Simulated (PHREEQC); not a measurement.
Part of a PHREEQC output (ion-association model, wateq4f.dat) (species under 1e-09 mol/kgw left out):

```
Initial solution 1.

-----------------------------Solution composition------------------------------

	Elements           Molality       Moles

	As(5)             3.100e-05   3.100e-05
	P                 7.200e-03   7.200e-03

----------------------------Description of solution----------------------------

                                       pH  =   2.338      Charge balance
                                       pe  =   4.000
                        Activity of water  =   1.000
                 Ionic strength (mol/kgw)  =   4.910e-03
                       Mass of water (kg)  =   1.000e+00
                 Total alkalinity (eq/kg)  =  -7.231e-03
                       Temperature (°C)  =   2.60
                  Electrical balance (eq)  =  -4.162e-17
 Percent error, 100*(Cat-|An|)/(Cat+|An|)  =  -0.00
                               Iterations  =  10
                                  Total H  = 1.110341e+02
                                  Total O  = 5.553514e+01

----------------------------Distribution of species----------------------------

                                               Log       Log       Log    mole V
   Species          Molality    Activity  Molality  Activity     Gamma  cm³/mol

   H+              4.910e-03   4.597e-03    -2.309    -2.338    -0.029      0.00
   H2O             5.551e+01   9.998e-01     1.744    -0.000     0.000     18.02
As(5)         3.100e-05
   H2AsO4-         1.850e-05   1.720e-05    -4.733    -4.764    -0.032     (0)
   H3AsO4          1.250e-05   1.252e-05    -4.903    -4.903     0.000     (0)
P             7.200e-03
   H2PO4-          4.892e-03   4.557e-03    -2.311    -2.341    -0.031     (0)
   H3PO4           2.308e-03   2.311e-03    -2.637    -2.636     0.000     (0)
   HPO4-2          7.149e-08   5.374e-08    -7.146    -7.270    -0.124     (0)

------------------------------Saturation indices-------------------------------

  Phase               SI** log IAP   log K(275 K,   1 atm)

  As2O5(cr)       -18.48     -9.80    8.68  As2O5
  H2(g)           -12.68    -15.72   -3.05  H2
  H2O(g)           -2.14     -0.00    2.14  H2O
  O2(g)           -66.07    -68.76   -2.69  O2

**For a gas, SI = log10(fugacity). Fugacity = pressure * phi / 1 atm.
  For ideal gases, phi = 1.
```

**Question.** What share of the P does its main species hold, and what mean charge does dissolved P carry?

**Answer.** H2PO4- holds 68 % of the P; over all its species the charge per P is -0.68.

This is a speciation only: nothing precipitates in the calculation. Species that the database lacks are ignored. H3PO4, which wateq4f.dat lacks, is added to it with the constant of phreeqc.dat. At this temperature some constants are extrapolated from 25 °C, and those without enthalpy data are left unchanged. Rows of some solids may be left out of the saturation table. The pe isn't typed and stays at its default of 4, so the indices of metals, sulfur and redox gases mean little. Solids whose constants lack an enthalpy keep their 25 °C log K in the table.
